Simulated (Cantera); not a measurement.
## Reactions in the system N-O-V

Cantera with NASA thermochemical tables; ideal gases at 1 bar, condensed phases pure. Values are per mole of reaction as written; species without (g) are pure solids or liquids, kept so even where they would boil at 1 bar. VN, VO: taken at fixed stoichiometry.

3 N₂O(g) + 2 VO ⇌ V₂O₅ + 3 N₂(g)

| T (K) | ΔH° (kJ) | ΔS° (J/K) | ΔG° (kJ) | log10 K | condensed phases |
|---|---|---|---|---|---|
| 300 | -931.8 | -32.7 | -922.0 | 160.53 | VO(s), V₂O₅(s) |
| 875 | -928.3 | -24.8 | -906.6 | 54.12 | VO(s), V₂O₅(s) |
| 1075 | -863.8 | 43.7 | -910.7 | 44.25 | VO(s), V₂O₅(l) |
| 1275 | -864.8 | 42.8 | -919.4 | 37.66 | VO(s), V₂O₅(l) |
| 1475 | -867.6 | 40.8 | -927.7 | 32.85 | VO(s), V₂O₅(l) |
| 1675 | -871.9 | 38.1 | -935.6 | 29.18 | VO(s), V₂O₅(l) |
| 1875 | -877.6 | 34.8 | -942.9 | 26.27 | VO(s), V₂O₅(l) |
| 2075 | -993.2 | -21.3 | -948.9 | 23.89 | VO(l), V₂O₅(l) |
| 2275 | -995.4 | -22.4 | -944.5 | 21.69 | VO(l), V₂O₅(l) |

2 NO₂(g) + VN ⇌ 3 NO(g) + VO

```tsv
T (K)	ΔH° (kJ)	ΔS° (J/K)	ΔG° (kJ)	log10 K	condensed phases
300	-9.2	153.8	-55.3	9.63	VN(s), VO(s)
875	-4.1	165.1	-148.6	8.87	VN(s), VO(s)
1075	-3.5	165.7	-181.7	8.83	VN(s), VO(s)
1275	-2.9	166.2	-214.9	8.80	VN(s), VO(s)
1475	-2.2	166.8	-248.2	8.79	VN(s), VO(s)
1675	-1.3	167.3	-281.6	8.78	VN(s), VO(s)
1875	-0.4	167.8	-315.1	8.78	VN(s), VO(s)
2075	54.9	194.7	-349.0	8.79	VN(s), VO(l)
2275	53.0	193.8	-387.9	8.91	VN(s), VO(l)
```

NO₂(g) + 2 VO ⇌ N(g) + V₂O₄

```
T (K)  ΔH° (kJ)  ΔS° (J/K)  ΔG° (kJ)  log10 K  condensed phases
-----  --------  ---------  --------  -------  ----------------
300      -125.1      -61.4    -106.7    18.58    VO(s), V₂O₄(s)
875      -107.9      -19.5     -90.8     5.42    VO(s), V₂O₄(s)
1075     -106.3      -17.8     -87.1     4.23    VO(s), V₂O₄(s)
1275     -105.4      -17.0     -83.6     3.43    VO(s), V₂O₄(s)
1475     -105.1      -16.8     -80.3     2.84    VO(s), V₂O₄(s)
1675     -105.5      -17.1     -76.9     2.40    VO(s), V₂O₄(s)
1875        7.7       45.2     -77.0     2.15    VO(s), V₂O₄(l)
2075      -95.8       -4.9     -85.7     2.16    VO(l), V₂O₄(l)
2275      -85.8       -0.3     -85.2     1.96    VO(l), V₂O₄(l)
```
